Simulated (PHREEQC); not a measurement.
Part of a PHREEQC output (ion-association model, phreeqc.dat) (species under 1e-09 mol/kgw left out):

```
Initial solution 1.

-----------------------------Solution composition------------------------------

	Elements           Molality       Moles

	F                 1.302e-01   1.302e-01
	N(-3)             6.400e-02   6.400e-02
	Si                2.300e-06   2.300e-06

----------------------------Description of solution----------------------------

                                       pH  =   3.068      Charge balance
                                       pe  =   4.000
    Specific Conductance (µS/cm,  25°C)  = 6916
                        Density (g/cm³)  =   0.99871
                               Volume (L)  =   1.00499
                        Activity of water  =   0.997
                 Ionic strength (mol/kgw)  =   6.502e-02
                       Mass of water (kg)  =   1.000e+00
                 Total alkalinity (eq/kg)  =  -6.620e-02
                       Temperature (°C)  =  25.00
                  Electrical balance (eq)  =   3.901e-18
 Percent error, 100*(Cat-|An|)/(Cat+|An|)  =   0.00
                               Iterations  =  19
                                  Total H  = 1.113346e+02
                                  Total O  = 5.550622e+01

----------------------------Distribution of species----------------------------

                                               Log       Log       Log    mole V
   Species          Molality    Activity  Molality  Activity     Gamma  cm³/mol

   H+              1.015e-03   8.558e-04    -2.993    -3.068    -0.074      0.00
   H2O             5.551e+01   9.969e-01     1.744    -0.001     0.000     18.07
F             1.302e-01
   HF              5.402e-02   5.484e-02    -1.267    -1.261     0.007     12.50
   F-              5.386e-02   4.272e-02    -1.269    -1.369    -0.101     -1.11
   HF2-            1.115e-02   8.989e-03    -1.953    -2.046    -0.094     22.27
   SiF6-2          2.300e-06   9.887e-07    -5.638    -6.005    -0.367     43.41
N(-3)         6.400e-02
   NH4+            6.400e-02   4.996e-02    -1.194    -1.301    -0.108     18.13
   NH3             3.277e-08   3.327e-08    -7.484    -7.478     0.007     24.42
Si            2.300e-06
   SiF6-2          2.300e-06   9.887e-07    -5.638    -6.005    -0.367     43.41

------------------------------Saturation indices-------------------------------

  Phase               SI** log IAP   log K(298 K,   1 atm)

  Chalcedony      -12.15    -15.70   -3.55  SiO2
  H2(g)           -14.18    -17.29   -3.10  H2
  H2O(g)           -1.50     -0.00    1.50  H2O
  NH3(g)           -9.27     -7.48    1.80  NH3
  O2(g)           -54.92    -57.81   -2.89  O2
  Quartz          -11.72    -15.70   -3.98  SiO2
  SiO2(a)         -12.99    -15.70   -2.71  SiO2

**For a gas, SI = log10(fugacity). Fugacity = pressure * phi / 1 atm.
  For ideal gases, phi = 1.
```

**Question.** What share of the F does its main species hold, and what mean charge does dissolved F carry?

**Answer.** HF holds 41 % of the F; over all its species the charge per F is -0.50.

This is a speciation only: nothing precipitates in the calculation. Complexes and solids missing from the database can't appear. SiF6-2 is the database's only silicon fluoride. Rows of some solids may be left out of the saturation table. The pe isn't typed and stays at its default of 4, so the indices of metals, sulfur and redox gases mean little. The printed conductance leaves out ions that have no diffusion coefficient in the database.
